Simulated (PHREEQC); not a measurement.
PHREEQC input (ion-association model, wateq4f.dat):

```
SOLUTION 1
  temp 25
  units mol/kgw
  pH 7 charge
  Cl 0.318
  Cd 0.029
  B 0.0049
  Ni 0.13
END
```

Output (species under 1e-10 mol/kgw left out):

```
Initial solution 1.

-----------------------------Solution composition------------------------------

	Elements           Molality       Moles

	B                 4.900e-03   4.900e-03
	Cd                2.900e-02   2.900e-02
	Cl                3.180e-01   3.180e-01
	Ni                1.300e-01   1.300e-01

----------------------------Description of solution----------------------------

                                       pH  =   5.462      Charge balance
                                       pe  =   4.000
                        Activity of water  =   0.993
                 Ionic strength (mol/kgw)  =   3.596e-01
                       Mass of water (kg)  =   1.000e+00
                 Total alkalinity (eq/kg)  =  -6.847e-17
                       Temperature (°C)  =  25.00
                  Electrical balance (eq)  =   9.745e-17
 Percent error, 100*(Cat-|An|)/(Cat+|An|)  =   0.00
                               Iterations  =  12
                                  Total H  = 1.110271e+02
                                  Total O  = 5.552092e+01

----------------------------Distribution of species----------------------------

                                               Log       Log       Log    mole V
   Species          Molality    Activity  Molality  Activity     Gamma  cm³/mol

   H+              4.452e-06   3.453e-06    -5.351    -5.462    -0.110      0.00
   OH-             4.367e-09   2.878e-09    -8.360    -8.541    -0.181     (0)
   H2O             5.551e+01   9.930e-01     1.744    -0.003     0.000     18.07
B             4.900e-03
   H3BO3           4.899e-03   5.321e-03    -2.310    -2.274     0.036     (0)
   H2BO3-          1.421e-06   8.867e-07    -5.847    -6.052    -0.205     (0)
Cd            2.900e-02
   CdCl+           1.704e-02   1.245e-02    -1.769    -1.905    -0.136     (0)
   CdCl2           7.971e-03   8.659e-03    -2.098    -2.063     0.036     (0)
   Cd+2            2.741e-03   7.819e-04    -2.562    -3.107    -0.545     (0)
   CdCl3-          1.247e-03   9.112e-04    -2.904    -3.040    -0.136     (0)
   CdOHCl          1.362e-06   1.479e-06    -5.866    -5.830     0.036     (0)
   CdOH+           2.559e-08   1.870e-08    -7.592    -7.728    -0.136     (0)
   Cd2OH+3         1.204e-09   7.161e-11    -8.919   -10.145    -1.226     (0)
Cl            3.180e-01
   Cl-             2.499e-01   1.668e-01    -0.602    -0.778    -0.176     (0)
   NiCl+           1.728e-02   1.263e-02    -1.762    -1.899    -0.136     (0)
   CdCl+           1.704e-02   1.245e-02    -1.769    -1.905    -0.136     (0)
   CdCl2           7.971e-03   8.659e-03    -2.098    -2.063     0.036     (0)
   NiCl2           7.041e-03   7.649e-03    -2.152    -2.116     0.036     (0)
   CdCl3-          1.247e-03   9.112e-04    -2.904    -3.040    -0.136     (0)
   CdOHCl          1.362e-06   1.479e-06    -5.866    -5.830     0.036     (0)
Ni            1.300e-01
   Ni+2            1.057e-01   3.015e-02    -0.976    -1.521    -0.545     (0)
   NiCl+           1.728e-02   1.263e-02    -1.762    -1.899    -0.136     (0)
   NiCl2           7.041e-03   7.649e-03    -2.152    -2.116     0.036     (0)
   NiOH+           1.637e-06   1.197e-06    -5.786    -5.922    -0.136     (0)
   Ni(OH)2         2.295e-10   2.493e-10    -9.639    -9.603     0.036     (0)

------------------------------Saturation indices-------------------------------

  Phase               SI** log IAP   log K(298 K,   1 atm)

  Bunsenite        -3.05      9.40   12.45  NiO
  Cd(BO2)2         -6.57      3.27    9.84  Cd(BO2)2
  Cd(gamma)       -24.70    -11.11   13.59  Cd
  Cd(OH)2          -5.84      7.81   13.65  Cd(OH)2
  Cd(OH)2(a)       -5.92      7.81   13.73  Cd(OH)2
  CdCl2            -3.98     -4.66   -0.68  CdCl2
  CdCl2:2.5H2O     -2.73     -4.67   -1.94  CdCl2:2.5H2O
  CdCl2:H2O        -2.96     -4.67   -1.71  CdCl2:H2O
  CdMetal         -24.60    -11.11   13.49  Cd
  CdOHCl           -1.95      1.57    3.52  CdOHCl
  H2(g)           -18.92    -22.07   -3.15  H2
  H2O(g)           -1.51     -0.00    1.51  H2O
  Monteponite      -5.96      7.81   13.77  CdO
  Ni(OH)2          -1.40      9.40   10.80  Ni(OH)2
  O2(g)           -45.35    -48.24   -2.89  O2

**For a gas, SI = log10(fugacity). Fugacity = pressure * phi / 1 atm.
  For ideal gases, phi = 1.
```

This is a speciation only: nothing precipitates in the calculation. Species that the database lacks are ignored. Rows of some solids may be left out of the saturation table. The pe isn't typed and stays at its default of 4, so the indices of metals, sulfur and redox gases mean little.
